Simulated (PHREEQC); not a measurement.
Part of a PHREEQC output (ion-association model, phreeqc.dat) (species under 1e-09 mol/kgw left out):

```
Initial solution 1.

-----------------------------Solution composition------------------------------

	Elements           Molality       Moles

	F                 9.076e-03   9.076e-03
	K                 3.100e-04   3.100e-04
	N(-3)             2.200e-05   2.200e-05
	Si                1.100e-05   1.100e-05

----------------------------Description of solution----------------------------

                                       pH  =   2.686      Charge balance
                                       pe  =   4.000
    Specific Conductance (µS/cm,  20°C)  = 783
                        Density (g/cm³)  =   0.99832
                               Volume (L)  =   1.00188
                        Activity of water  =   1.000
                 Ionic strength (mol/kgw)  =   2.512e-03
                       Mass of water (kg)  =   1.000e+00
                 Total alkalinity (eq/kg)  =  -8.744e-03
                       Temperature (°C)  =  20.00
                  Electrical balance (eq)  =  -1.064e-18
 Percent error, 100*(Cat-|An|)/(Cat+|An|)  =  -0.00
                               Iterations  =  20
                                  Total H  = 1.110212e+02
                                  Total O  = 5.550622e+01

----------------------------Distribution of species----------------------------

                                               Log       Log       Log    mole V
   Species          Molality    Activity  Molality  Activity     Gamma  cm³/mol

   H+              2.169e-03   2.061e-03    -2.664    -2.686    -0.022      0.00
   H2O             5.551e+01   9.998e-01     1.744    -0.000     0.000     18.05
F             9.076e-03
   HF              6.474e-03   6.478e-03    -2.189    -2.189     0.000     12.26
   F-              2.421e-03   2.291e-03    -2.616    -2.640    -0.024     -1.37
   HF2-            5.767e-05   5.460e-05    -4.239    -4.263    -0.024     21.83
   SiF6-2          1.100e-05   8.864e-06    -4.959    -5.052    -0.094     42.29
K             3.100e-04
   K+              3.100e-04   2.934e-04    -3.509    -3.533    -0.024      8.85
N(-3)         2.200e-05
   NH4+            2.200e-05   2.080e-05    -4.658    -4.682    -0.024     17.81
Si            1.100e-05
   SiF6-2          1.100e-05   8.864e-06    -4.959    -5.052    -0.094     42.29
   H4SiO4          1.404e-09   1.405e-09    -8.853    -8.852     0.000     52.53

------------------------------Saturation indices-------------------------------

  Phase               SI** log IAP   log K(293 K,   1 atm)

  Chalcedony       -5.24     -8.85   -3.61  SiO2
  H2(g)           -13.41    -16.50   -3.09  H2
  H2O(g)           -1.63     -0.00    1.63  H2O
  NH3(g)          -13.30    -11.40    1.90  NH3
  O2(g)           -58.17    -61.02   -2.85  O2
  Quartz           -4.80     -8.85   -4.06  SiO2
  SiO2(a)          -6.10     -8.85   -2.75  SiO2

**For a gas, SI = log10(fugacity). Fugacity = pressure * phi / 1 atm.
  For ideal gases, phi = 1.
```

Problem. What share of the F does its main species hold, and what mean charge does dissolved F carry?

Solution. HF holds 71 % of the F; over all its species the charge per F is -0.28.

Precipitation was switched off in this run. SiF6-2 is the database's only silicon fluoride. Rows of some solids may be left out of the saturation table. The pe isn't typed and stays at its default of 4, so the indices of metals, sulfur and redox gases mean little.
